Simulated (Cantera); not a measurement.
# Dilute partial oxidation

An isothermal, constant-pressure homogeneous reactor starts with C2H4 : O2 : N2 = 0.019 : 0.0041 : 1 (molar parts), equivalence ratio 14, at 1550 K and 5.00 bar.

Cantera simulation using GRI-Mech 3.0 (53 species, 325 reactions); the numbers are that mechanism's predictions, not measurements. GRI-Mech 3.0 was tuned for natural gas; its chemistry of ethylene as a main component is partial and can be far from experiment. GRI-Mech 3.0 stops at C3 and has no aromatics, soot or wall deposition, so with more carbon than oxygen in the feed, carbon stays in small species such as C2H2 where larger ones or solid carbon would form.

```
t (s)       x C2H4      x O2      x NO     x N2O     x H2O
--------  --------  --------  --------  --------  --------
1.00e-6     0.0186   0.00401    <1e-12    <1e-12  9.96e-11
3.05e-6     0.0186   0.00401    <1e-12    <1e-12   1.69e-9
9.30e-6     0.0186   0.00401    <1e-12    <1e-12   3.56e-8
2.83e-5     0.0184   0.00397  2.28e-11  1.62e-10   7.42e-6
8.64e-5     0.0106   0.00189   1.81e-7   5.03e-9  0.000857
0.000263   0.00555  0.000841   1.73e-7   6.17e-9   0.00141
0.000803   0.00225  0.000384   1.30e-7   5.21e-9   0.00168
0.00245   0.000680  0.000172   1.04e-7   2.99e-9   0.00183
0.00747   0.000257   6.41e-5   8.76e-8  8.40e-10   0.00191
0.0228    0.000207   1.27e-5   7.27e-8  7.47e-11   0.00194
0.0694    0.000207   2.92e-7   5.11e-8  1.77e-12   0.00193
0.212     0.000209  3.99e-12   1.88e-8    <1e-12   0.00186
0.645     0.000216    <1e-12   1.28e-9    <1e-12   0.00169
1.97      0.000225    <1e-12  3.33e-10    <1e-12   0.00131
6.00      0.000235    <1e-12  1.55e-10    <1e-12  0.000643
```
x: mole fraction; the columns are a selection and need not sum to one.

Equilibrium at this temperature and pressure: C2H4 4.14e-5, O2 <1e-12, NO <1e-12, N2O <1e-12, H2O 1.26e-8 (gas phase only).
